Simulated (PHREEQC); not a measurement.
Part of a PHREEQC output (ion-association model, wateq4f.dat) (species under 1e-09 mol/kgw left out):

```
Initial solution 1.

-----------------------------Solution composition------------------------------

	Elements           Molality       Moles

	Cl                1.700e-03   1.700e-03
	Fe(2)             1.500e-04   1.500e-04
	S(6)              1.500e-04   1.500e-04

----------------------------Description of solution----------------------------

                                       pH  =   2.795      Charge balance
                                       pe  =   4.000
                        Activity of water  =   1.000
                 Ionic strength (mol/kgw)  =   2.259e-03
                       Mass of water (kg)  =   1.000e+00
                 Total alkalinity (eq/kg)  =  -1.700e-03
                       Temperature (°C)  =  20.00
                  Electrical balance (eq)  =   1.692e-12
 Percent error, 100*(Cat-|An|)/(Cat+|An|)  =   0.00
                               Iterations  =   6
                                  Total H  = 1.110141e+02
                                  Total O  = 5.550682e+01

----------------------------Distribution of species----------------------------

                                               Log       Log       Log    mole V
   Species          Molality    Activity  Molality  Activity     Gamma  cm³/mol

   H+              1.684e-03   1.604e-03    -2.774    -2.795    -0.021      0.00
   H2O             5.551e+01   9.999e-01     1.744    -0.000     0.000     18.05
Cl            1.700e-03
   Cl-             1.700e-03   1.613e-03    -2.770    -2.792    -0.023     (0)
   FeCl+           2.825e-07   2.684e-07    -6.549    -6.571    -0.022     (0)
Fe(2)         1.500e-04
   Fe+2            1.476e-04   1.205e-04    -3.831    -3.919    -0.088     (0)
   FeSO4           2.098e-06   2.099e-06    -5.678    -5.678     0.000     (0)
   FeCl+           2.825e-07   2.684e-07    -6.549    -6.571    -0.022     (0)
   FeHSO4+         2.300e-08   2.183e-08    -7.638    -7.661    -0.023     (0)
S(6)          1.500e-04
   SO4-2           1.320e-04   1.075e-04    -3.879    -3.969    -0.089     (0)
   HSO4-           1.587e-05   1.507e-05    -4.800    -4.822    -0.022     (0)
   FeSO4           2.098e-06   2.099e-06    -5.678    -5.678     0.000     (0)
   FeHSO4+         2.300e-08   2.183e-08    -7.638    -7.661    -0.023     (0)

------------------------------Saturation indices-------------------------------

  Phase               SI** log IAP   log K(293 K,   1 atm)

  H2(g)           -13.59    -16.72   -3.13  H2
  H2O(g)           -1.64     -0.00    1.64  H2O
  Melanterite      -5.62     -7.89   -2.27  FeSO4:7H2O
  O2(g)           -57.73    -60.59   -2.85  O2

**For a gas, SI = log10(fugacity). Fugacity = pressure * phi / 1 atm.
  For ideal gases, phi = 1.
```

Task: What share of the Fe does its main species hold, and what mean charge does dissolved Fe carry?

Result: Fe+2 holds 98 % of the Fe; over all its species the charge per Fe is 1.97.

Precipitation was switched off in this run. Rows of some solids may be left out of the saturation table. The pe isn't typed and stays at its default of 4, so the indices of metals, sulfur and redox gases mean little.
